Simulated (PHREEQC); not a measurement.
Consider water at 7.2 °C with 0.0014 mol NH4Cl, 0.16 mol KOH and 0.21 mol NaCl per kg of water. Closed to the air; pH follows from the charge balance.

All values are PHREEQC results (ion-association model, phreeqc.dat), not measurements.

Q: Give the saturation index SI = log(IAP/K) of Halite (NaCl), Sylvite (KCl), before anything precipitates. Which could form?

A: Halite -3.21; Sylvite -2.62. All of them are undersaturated. (pH 13.67.)

Constants without temperature data keep their 25 °C values here.

A positive SI says that a solid can form, not how fast.
